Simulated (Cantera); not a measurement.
Predominance diagram of Li at 1102 °C against the partial pressures of O2 and Cl2 (log10, bar). Standard-state values (1 bar) from the NASA 1993 polynomials, evaluated with Cantera. Candidates: Li(l), LiCl(l), Li2O(s). Only these pure phases compete in this equilibrium. Not in the tables: the peroxide.

Question: Which phase is stable at these pairs, and which metal-bearing vapour leads over it? (-2.6, -21.8); (-20.7, -8.2); (-9.1, -16.4); (-19.4, -21.8); (-11.6, -16.4); (-18.1, -5.5); (-12.9, -27.3)

Answer: 
| log p(O2) | log p(Cl2) | phase | chief vapour | log p (bar) |
|---|---|---|---|---|
| -2.6 | -21.8 | Li2O(s) | Li2O | -7.0 |
| -20.7 | -8.2 | LiCl(l) | LiCl | -1.2 |
| -9.1 | -16.4 | Li2O(s) | LiCl | -3.2 |
| -19.4 | -21.8 | Li2O(s) | LiCl | -3.4 |
| -11.6 | -16.4 | Li2O(s) | LiCl | -2.6 |
| -18.1 | -5.5 | LiCl(l) | LiCl | -1.2 |
| -12.9 | -27.3 | Li2O(s) | Li | -5.5 |
